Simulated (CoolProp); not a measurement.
R1123 at 259.13 K and 0.396 MPa is compressed adiabatically to 1.21 MPa with isentropic efficiency 0.75. Each further row changes one setting.

Computed with CoolProp (reference Helmholtz-energy equation of state, Akasaka 2020).

```json
[
 {"case": "as stated", "work (kJ/kg)": "38.0", "final temperature (K)": "313.6", "final density (kg/m³)": "43.4"},
 {"case": "efficiency 1", "work (kJ/kg)": "28.5", "final temperature (K)": "304.0", "final density (kg/m³)": "45.6"},
 {"case": "efficiency 0.65", "work (kJ/kg)": "43.9", "final temperature (K)": "319.6", "final density (kg/m³)": "42.2"}
]
```
